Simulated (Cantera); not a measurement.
Predominance diagram of Pb at 925 K against the partial pressures of S2 and F2 (log10, bar). Source: NASA polynomial tables (part measured, part estimated), evaluated in Cantera. Candidates: Pb(l), PbF2(s), PbS(s). Only these pure phases compete in this equilibrium. 

```
log p(F2) \ log p(S2)
        columns: -19, -17.9, -16.8, -15.6, -14.5, -13.4, -12.3, -11.2, -10.1, -8.9, -7.8, -6.7, -5.6, -4.5, -3.4, -2.2, -1.1, 0
      1  A A A A A A A A A A A A A A A A A A
   -2.2  A A A A A A A A A A A A A A A A A A
   -5.4  A A A A A A A A A A A A A A A A A A
   -8.6  A A A A A A A A A A A A A A A A A A
  -11.8  A A A A A A A A A A A A A A A A A A
    -15  A A A A A A A A A A A A A A A A A A
  -18.2  A A A A A A A A A A A A A A A A A A
  -21.4  A A A A A A A A A A A A A A A A A A
  -24.6  A A A A A A A A A A A A A A A A A A
  -27.8  B B B B B B B B B B B B B B C C C C
    -31  D D D D D D D D D C C C C C C C C C
```

A: out of reach (another gas would pass 10 bar, or a non-metal would condense); B: PbF2(s); C: PbS(s); D: Pb(l).
